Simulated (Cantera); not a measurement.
## Equilibrium for nitride etching: TiN + H2O

Charge: 1 mol TiN, 0.95 mol H2O, held at 1575 K and 10.0 Torr.

Equilibrium computed with Cantera from the NASA thermochemical tables; the gas is ideal and each condensed phase is pure. Candidate condensed phases: H2O, Ti, TiN, TiO, TiO2, Ti2O3, Ti3O5, Ti4O7; 27 gas species. Mutual solubility and eutectic melting of coexisting phases are not modelled. TiN: taken at fixed stoichiometry. Equilibrium is a limit: real reactors are often held back by kinetics, nucleation or transport.

```json
{
  "x(H2)": "0.750",
  "x(N2)": "0.250",
  "x(H)": "0.000312",
  "x(H2O)": "0.000275",
  "n(TiN(s))": "0.367 mol",
  "n(Ti2O3(s))": "0.317 mol",
  "gas_amount": "1.267 mol",
  "log10 activity of Ti3O5(s) (absent)": "-0.08",
  "log10 activity of Ti4O7(s) (absent)": "-0.55",
  "log10 activity of Ti(β) (absent)": "-5.03"
}
```
